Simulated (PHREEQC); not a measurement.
PHREEQC input (ion-association model, wateq4f.dat):

```
SOLUTION_MASTER_SPECIES
  Tma  Tma+  0  Tma  74.145  # tetramethylammonium, taken as a free cation
SOLUTION_SPECIES
  Tma+ = Tma+
    -log_k 0
    -gamma 4.0 0
  PO4-3 + 3H+ = H3PO4  # constants of phreeqc.dat
    -log_k 21.721
    -delta_h -10.1 kJ
SOLUTION 1
  temp 46
  units mol/kgw
  pH 7 charge
  Tma 0.0012
  S(6) 0.07
  K 0.1492
  P 0.0092
END
```

Output (species under 1e-10 mol/kgw left out):

```
Initial solution 1.

-----------------------------Solution composition------------------------------

	Elements           Molality       Moles

	K                 1.492e-01   1.492e-01
	P                 9.200e-03   9.200e-03
	S(6)              7.000e-02   7.000e-02
	Tma               1.200e-03   1.200e-03

----------------------------Description of solution----------------------------

                                       pH  =   5.905      Charge balance
                                       pe  =   4.000
                        Activity of water  =   0.996
                 Ionic strength (mol/kgw)  =   1.847e-01
                       Mass of water (kg)  =   1.000e+00
                 Total alkalinity (eq/kg)  =   1.200e-03
                       Temperature (°C)  =  46.00
                  Electrical balance (eq)  =   8.387e-10
 Percent error, 100*(Cat-|An|)/(Cat+|An|)  =   0.00
                               Iterations  =   7
                                  Total H  = 1.110296e+02
                                  Total O  = 5.582302e+01

----------------------------Distribution of species----------------------------

                                               Log       Log       Log    mole V
   Species          Molality    Activity  Molality  Activity     Gamma  cm³/mol

   H+              1.566e-06   1.244e-06    -5.805    -5.905    -0.100      0.00
   OH-             4.746e-08   3.345e-08    -7.324    -7.476    -0.152     (0)
   H2O             5.551e+01   9.964e-01     1.744    -0.002     0.000     18.20
K             1.492e-01
   K+              1.307e-01   9.272e-02    -0.884    -1.033    -0.149     (0)
   KSO4-           1.839e-02   1.367e-02    -1.735    -1.864    -0.129     (0)
   KHPO4-          8.046e-05   5.982e-05    -4.094    -4.223    -0.129     (0)
P             9.200e-03
   H2PO4-          7.992e-03   5.942e-03    -2.097    -2.226    -0.129     (0)
   HPO4-2          1.126e-03   3.309e-04    -2.948    -3.480    -0.532     (0)
   KHPO4-          8.046e-05   5.982e-05    -4.094    -4.223    -0.129     (0)
   H3PO4           1.318e-06   1.376e-06    -5.880    -5.862     0.018     (0)
   PO4-3           2.793e-09   1.774e-10    -8.554    -9.751    -1.197     (0)
S(6)          7.000e-02
   SO4-2           5.161e-02   1.490e-02    -1.287    -1.827    -0.539     (0)
   KSO4-           1.839e-02   1.367e-02    -1.735    -1.864    -0.129     (0)
   HSO4-           4.067e-06   2.954e-06    -5.391    -5.530    -0.139     (0)
Tma           1.200e-03
   Tma+            1.200e-03   8.592e-04    -2.921    -3.066    -0.145     (0)

------------------------------Saturation indices-------------------------------

  Phase               SI** log IAP   log K(319 K,   1 atm)

  H2(g)           -19.81    -23.04   -3.23  H2
  H2O(g)           -1.00     -0.00    1.00  H2O
  O2(g)           -36.95    -39.96   -3.01  O2

**For a gas, SI = log10(fugacity). Fugacity = pressure * phi / 1 atm.
  For ideal gases, phi = 1.
```

Precipitation was switched off in this run. (CH3)4N+ isn't in the database: it is added as a free cation with an ion size of 4 Å. H3PO4, which wateq4f.dat lacks, is added to it with the constant of phreeqc.dat. Away from 25 °C the constants follow the database's enthalpies or fits; those with neither stay at their 25 °C values. Rows of some solids may be left out of the saturation table. The pe isn't typed and stays at its default of 4, so the indices of metals, sulfur and redox gases mean little. Solids whose constants lack an enthalpy keep their 25 °C log K in the table.
